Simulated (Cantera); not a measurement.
## Adiabatic ignition

An adiabatic, constant-pressure homogeneous reactor starts with CH4 : C2H6 : O2 : N2 : CO2 = 2.8 : 0.071 : 3.75 : 12 : 1.7 (molar parts), at 1223 K and 0.560 bar.

Detailed kinetics in Cantera: GRI-Mech 3.0 (53 species, 325 reactions).

| t (s) | T (K) | x CH4 | x C2H6 | x O2 | x HCO | x CH2CO | x H2O2 |
|---|---|---|---|---|---|---|---|
| 4.00e-6 | 1223 | 0.138 | 0.00349 | 0.185 | <1e-12 | <1e-12 | 5.06e-12 |
| 1.94e-5 | 1223 | 0.138 | 0.00349 | 0.185 | <1e-12 | <1e-12 | 1.18e-10 |
| 9.43e-5 | 1223 | 0.138 | 0.00349 | 0.185 | <1e-12 | <1e-12 | 2.75e-9 |
| 0.000458 | 1223 | 0.138 | 0.00349 | 0.185 | 1.00e-12 | 1.24e-11 | 5.86e-8 |
| 0.00222 | 1223 | 0.138 | 0.00348 | 0.184 | 7.97e-11 | 8.34e-9 | 4.36e-7 |
| 0.0108 | 1226 | 0.137 | 0.00343 | 0.184 | 1.42e-9 | 1.02e-6 | 1.15e-6 |
| 0.0524 | 2468 | <1e-12 | <1e-12 | 0.000566 | 7.56e-8 | <1e-12 | 2.28e-8 |
| 0.254 | 2466 | <1e-12 | <1e-12 | 0.000553 | 7.54e-8 | <1e-12 | 2.25e-8 |
| 1.24 | 2466 | <1e-12 | <1e-12 | 0.000553 | 7.54e-8 | <1e-12 | 2.25e-8 |
| 6.00 | 2466 | <1e-12 | <1e-12 | 0.000553 | 7.54e-8 | <1e-12 | 2.25e-8 |
x: mole fraction; the columns are a selection and need not sum to one.

```yaml
time_of_steepest_temperature_rise: 33.2 ms
temperature at 6.00 s: 2466 K
equilibrium_temperature: 2466 K
x(CH4) at 6.00 s: <1e-12 (gas-phase equilibrium <1e-12)
x(C2H6) at 6.00 s: <1e-12 (gas-phase equilibrium <1e-12)
x(O2) at 6.00 s: 0.000553 (gas-phase equilibrium 0.000553)
```
